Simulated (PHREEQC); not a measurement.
Predominance of Al at 25 °C: total Al 8e-06 mol/kgw, in an inert sodium salt; pH is set by adding NaOH or an inert acid, and the ionic strength runs from 0.10 to 0.25 mol/kgw over the map. No CO2 enters from the air. The second axis is log10 of total F in mol/kgw; Al is present as Al, under 0.21 atm of O2. The run lets Gibbsite precipitate or redissolve, and no other solid.  Each point names the form that holds most of the Al.

All values are PHREEQC results (ion-association model, wateq4f.dat), not measurements.

Question: Which form predominates at each of these points? (1) pH 4, log total F -6.27; (2) pH 4.75, log total F -4.27; (3) pH 4, log total F -5.93; (4) pH 4, log total F -4.27; (5) pH 12.25, log total F -5.93; (6) pH 6.25, log total F -2.6.

Answer: (1) Al+3; (2) AlF2+; (3) Al+3; (4) AlF2+; (5) Al(OH)4-; (6) AlF3 (aq).

Phases and species missing from the database can't appear, and slow reactions may keep a real system off this map. Fluoro complexes past AlF4- and FeF3 are missing from the database.
